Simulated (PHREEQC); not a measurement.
PHREEQC input (ion-association model, wateq4f.dat):

```
SOLUTION 1
  temp 25
  units mmol/kgw
  pH 7 charge
  C(4) 33
  K 31
  S(6) 4
  Na 13.1
  Cl 1.1
END
```

Output (species under 1e-10 mol/kgw left out):

```
Initial solution 1.

-----------------------------Solution composition------------------------------

	Elements           Molality       Moles

	C(4)              3.300e-02   3.300e-02
	Cl                1.100e-03   1.100e-03
	K                 3.100e-02   3.100e-02
	Na                1.310e-02   1.310e-02
	S(6)              4.000e-03   4.000e-03

----------------------------Description of solution----------------------------

                                       pH  =   8.869      Charge balance
                                       pe  =   4.000
                        Activity of water  =   0.999
                 Ionic strength (mol/kgw)  =   4.870e-02
                       Mass of water (kg)  =   1.000e+00
                 Total alkalinity (eq/kg)  =   3.500e-02
                       Total CO2 (mol/kg)  =   3.300e-02
                       Temperature (°C)  =  25.00
                  Electrical balance (eq)  =  -2.218e-12
 Percent error, 100*(Cat-|An|)/(Cat+|An|)  =  -0.00
                               Iterations  =   6
                                  Total H  = 1.110433e+02
                                  Total O  = 5.562115e+01

----------------------------Distribution of species----------------------------

                                               Log       Log       Log    mole V
   Species          Molality    Activity  Molality  Activity     Gamma  cm³/mol

   OH-             9.085e-06   7.389e-06    -5.042    -5.131    -0.090     (0)
   H+              1.583e-09   1.353e-09    -8.801    -8.869    -0.068      0.00
   H2O             5.551e+01   9.986e-01     1.744    -0.001     0.000     18.07
C(4)          3.300e-02
   HCO3-           3.071e-02   2.549e-02    -1.513    -1.594    -0.081     (0)
   CO3-2           1.861e-03   8.835e-04    -2.730    -3.054    -0.324     (0)
   NaCO3-          2.067e-04   1.716e-04    -3.685    -3.766    -0.081     (0)
   NaHCO3          1.478e-04   1.495e-04    -3.830    -3.825     0.005     (0)
   CO2             7.678e-05   7.765e-05    -4.115    -4.110     0.005     (0)
Cl            1.100e-03
   Cl-             1.100e-03   8.961e-04    -2.959    -3.048    -0.089     (0)
K             3.100e-02
   K+              3.065e-02   2.497e-02    -1.514    -1.603    -0.089     (0)
   KSO4-           3.488e-04   2.895e-04    -3.457    -3.538    -0.081     (0)
Na            1.310e-02
   Na+             1.264e-02   1.043e-02    -1.898    -1.982    -0.084     (0)
   NaCO3-          2.067e-04   1.716e-04    -3.685    -3.766    -0.081     (0)
   NaHCO3          1.478e-04   1.495e-04    -3.830    -3.825     0.005     (0)
   NaSO4-          1.039e-04   8.624e-05    -3.983    -4.064    -0.081     (0)
S(6)          4.000e-03
   SO4-2           3.547e-03   1.650e-03    -2.450    -2.782    -0.332     (0)
   KSO4-           3.488e-04   2.895e-04    -3.457    -3.538    -0.081     (0)
   NaSO4-          1.039e-04   8.624e-05    -3.983    -4.064    -0.081     (0)
   HSO4-           2.639e-10   2.171e-10    -9.579    -9.663    -0.085     (0)

------------------------------Saturation indices-------------------------------

  Phase               SI** log IAP   log K(298 K,   1 atm)

  CO2(g)           -2.64     -4.11   -1.47  CO2
  H2(g)           -25.74    -28.89   -3.15  H2
  H2O(g)           -1.51     -0.00    1.51  H2O
  Halite           -6.61     -5.03    1.58  NaCl
  Mirabilite       -5.64     -6.75   -1.11  Na2SO4:10H2O
  Nahcolite        -3.03     -3.58   -0.55  NaHCO3
  Natron           -5.71     -7.02   -1.31  Na2CO3:10H2O
  O2(g)           -31.71    -34.61   -2.89  O2
  Thenardite       -6.57     -6.75   -0.18  Na2SO4
  Thermonatrite    -7.14     -7.02    0.12  Na2CO3:H2O
  Trona            -9.80    -10.59   -0.80  NaHCO3:Na2CO3:2H2O

**For a gas, SI = log10(fugacity). Fugacity = pressure * phi / 1 atm.
  For ideal gases, phi = 1.
```

Precipitation was switched off in this run. Rows of some solids may be left out of the saturation table. The pe isn't typed and stays at its default of 4, so the indices of metals, sulfur and redox gases mean little.
